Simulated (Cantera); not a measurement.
**Carbon deposition, reforming and gasification: C₂H₄ + O₂ + N₂**

Charge: 1 mol C₂H₄, 0.013 mol O₂, 12 mol N₂, held at 2948 K and 1.70 mbar.

These are equilibrium values from Cantera (NASA tables, ideal gas, pure condensed phases), not measurements of a reactor. Candidate condensed phases: C, C₆H₆, C₇H₈, C₈H₁₈, H₂O; 136 gas species. The numbers say what is thermodynamically allowed, not how fast it happens.

- x(N₂) = 0.700
- x(H) = 0.222
- x(CN) = 0.0285
- x(C₃) = 0.0207
- x(C) = 0.0105
- x(HCN) = 0.00608
- x(H₂) = 0.00465
- x(C₂) = 0.00357
- x(CO) = 0.00156
- gas amount = 16.71 mol
- log10 activity of C(graphite) (absent) = -0.23
